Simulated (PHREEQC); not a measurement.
# Spent oxide etchant: an equilibrium model

Solution (80 °C): 0.002 mol/kgw HF, 9.8e-05 mol/kgw (NH4)2SiF6, 6.4e-05 mol/kgw H3AsO4 and 3.8e-05 mol/kgw H2SO4. Closed to the air; pH follows from the charge balance.

All values are PHREEQC results (ion-association model, wateq4f.dat), not measurements.

**Question.** Give the saturation index SI = log(IAP/K) of Quartz (SiO2), SiO2(a) (SiO2), Chalcedony (SiO2), before anything precipitates. Which could form?

**Answer.** Quartz -0.71; SiO2(a) -1.68; Chalcedony -1.00. All of them are undersaturated. (pH 3.21.)

Away from 25 °C the constants follow the database's enthalpies or fits; those with neither stay at their 25 °C values. SiF6-2 is the database's only silicon fluoride.
